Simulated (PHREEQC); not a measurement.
Predominance of As at 40 °C: total As 0.0004 mol/kgw, in an inert sodium salt; pH is set by adding NaOH or an inert acid, and the ionic strength runs from 0.011 to 0.46 mol/kgw over the map. No CO2 enters from the air. The second axis is pe, inside the stability field of water, with full redox equilibrium. The run lets Arsenolite, As_native precipitate or redissolve, and no other solid.  Each point names the form that holds most of the As.

Model: ion-association model, wateq4f.dat, run in PHREEQC.

Task: At pe = -8, how does the predominant form change with pH (grid from 9 to 13, step 1)?

Result: As_native (solid) at pH 9 to 10; H2AsO3- at pH 11; AsO4-3 at pH 12 to 13.

Task: At pe = 4, how does the predominant form change with pH (grid from 1 to 13, step 1)?

Result: H3AsO3 (aq) at pH 1 to 4; H2AsO4- at pH 5 to 6; HAsO4-2 at pH 7 to 11; AsO4-3 at pH 12 to 13.

Phases and species missing from the database can't appear, and slow reactions may keep a real system off this map. Constants without temperature data keep their 25 °C values here.
